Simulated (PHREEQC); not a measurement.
PHREEQC input (ion-association model, phreeqc.dat):

```
SOLUTION 1
  temp 45
  units mol/kgw
  pH 7 charge
  Cl 0.2224
  Ca 0.11
  S(6) 0.00042
  Na 0.00084
  K 0.0024
END
```

Output:

```
Initial solution 1.

-----------------------------Solution composition------------------------------

	Elements           Molality       Moles

	Ca                1.100e-01   1.100e-01
	Cl                2.224e-01   2.224e-01
	K                 2.400e-03   2.400e-03
	Na                8.400e-04   8.400e-04
	S(6)              4.200e-04   4.200e-04

----------------------------Description of solution----------------------------

                                       pH  =   6.642      Charge balance
                                       pe  =   4.000
    Specific Conductance (µS/cm,  45°C)  = 29764
                        Density (g/cm³)  =   1.00018
                               Volume (L)  =   1.01227
                        Activity of water  =   0.994
                 Ionic strength (mol/kgw)  =   3.327e-01
                       Mass of water (kg)  =   1.000e+00
                 Total alkalinity (eq/kg)  =   7.408e-18
                       Temperature (°C)  =  45.00
                  Electrical balance (eq)  =  -1.237e-12
 Percent error, 100*(Cat-|An|)/(Cat+|An|)  =  -0.00
                               Iterations  =   5
                                  Total H  = 1.110124e+02
                                  Total O  = 5.550790e+01

----------------------------Distribution of species----------------------------

                                               Log       Log       Log    mole V
   Species          Molality    Activity  Molality  Activity     Gamma  cm³/mol

   H+              2.950e-07   2.279e-07    -6.530    -6.642    -0.112      0.00
   OH-             2.682e-07   1.760e-07    -6.572    -6.754    -0.183     -2.79
   H2O             5.551e+01   9.943e-01     1.744    -0.002     0.000     18.19
Ca            1.100e-01
   Ca+2            1.098e-01   2.961e-02    -0.960    -1.529    -0.569    -16.81
   CaSO4           2.363e-04   2.551e-04    -3.627    -3.593     0.033      8.08
   CaOH+           2.965e-08   2.144e-08    -7.528    -7.669    -0.141     (0)
   CaHSO4+         7.336e-10   5.305e-10    -9.135    -9.275    -0.141     (0)
Cl            2.224e-01
   Cl-             2.224e-01   1.488e-01    -0.653    -0.827    -0.174     18.86
H(0)          5.651e-25
   H2              2.825e-25   3.050e-25   -24.549   -24.516     0.033     28.59
K             2.400e-03
   K+              2.399e-03   1.593e-03    -2.620    -2.798    -0.178      9.96
   KSO4-           9.233e-07   6.535e-07    -6.035    -6.185    -0.150     34.96
Na            8.400e-04
   Na+             8.398e-04   6.026e-04    -3.076    -3.220    -0.144     -0.04
   NaSO4-          2.023e-07   1.432e-07    -6.694    -6.844    -0.150     18.12
   NaOH            9.825e-21   1.061e-20   -20.008   -19.974     0.033     (0)
O(0)          9.180e-38
   O2              4.590e-38   4.955e-38   -37.338   -37.305     0.033     31.67
S(6)          4.200e-04
   CaSO4           2.363e-04   2.551e-04    -3.627    -3.593     0.033      8.08
   SO4-2           1.826e-04   4.210e-05    -3.738    -4.376    -0.637     18.45
   KSO4-           9.233e-07   6.535e-07    -6.035    -6.185    -0.150     34.96
   NaSO4-          2.023e-07   1.432e-07    -6.694    -6.844    -0.150     18.12
   HSO4-           2.061e-09   1.490e-09    -8.686    -8.827    -0.141     41.73
   CaHSO4+         7.336e-10   5.305e-10    -9.135    -9.275    -0.141     (0)

------------------------------Saturation indices-------------------------------

  Phase               SI** log IAP   log K(318 K,   1 atm)

  Gypsum           -1.30     -5.91   -4.61  CaSO4:2H2O
  H2(g)           -21.38    -24.52   -3.13  H2
  H2O(g)           -1.03     -0.00    1.03  H2O
  Halite           -5.63     -4.05    1.59  NaCl
  O2(g)           -34.30    -37.30   -3.01  O2
  Sylvite          -4.62     -3.63    0.99  KCl

**For a gas, SI = log10(fugacity). Fugacity = pressure * phi / 1 atm.
  For ideal gases, phi = 1.
```

Precipitation was switched off in this run. Complexes and solids missing from the database can't appear. Away from 25 °C the constants follow the database's enthalpies or fits; those with neither stay at their 25 °C values. Rows of some solids may be left out of the saturation table. The pe isn't typed and stays at its default of 4, so the indices of metals, sulfur and redox gases mean little. Solids whose constants lack an enthalpy keep their 25 °C log K in the table.
